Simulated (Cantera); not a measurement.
An isothermal, constant-pressure homogeneous reactor starts with CH₄ : H₂O : H₂ = 1 : 3.1 : 0.59 (molar parts), at 1748 K and 0.138 atm.

Computed with Cantera and GRI-Mech 3.0 (53 species, 325 reactions).

One state of this run: x CH₄ = 0.129; x H₂O = 0.614; x H₂ = 0.220; x CH₂O = 2.58e-5; x HO₂ = 2.97e-12; x H₂O₂ = 1.73e-11; x HCO = 5.56e-8. x: mole fraction; the columns are a selection and need not sum to one.

Problem. Which value of t (s) does it belong to?
(A) 0.000200
(B) 0.0200
(C) 0.200
(D) 0.00632

Solution. D, 0.00632
